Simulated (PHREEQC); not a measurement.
# Acid mine or pickling water: an equilibrium model

Model water analysis in mg/kgw, 25 °C, pH 3.29, pe 12.3:

```
constituent  mg/kgw
-----------  ------
Na             37.9
K               154
Ca              135
Mg             89.5
Cl              142
S(6) as SO4     795
Zn            0.092
P as PO4       4.75
```

Valence states are taken as typed.

Equilibrium calculation in PHREEQC: ion-association model, wateq4f.dat.

Question: Give the saturation index SI = log(IAP/K) of Gypsum (CaSO4:2H2O), Epsomite (MgSO4:7H2O), before anything precipitates. Which could form?

Answer: Gypsum -0.77; Epsomite -3.19. All of them are undersaturated. (pH 3.29.)

H3PO4, which wateq4f.dat lacks, is added to it with the constant of phreeqc.dat. The database has no phosphate complexes of Zn.
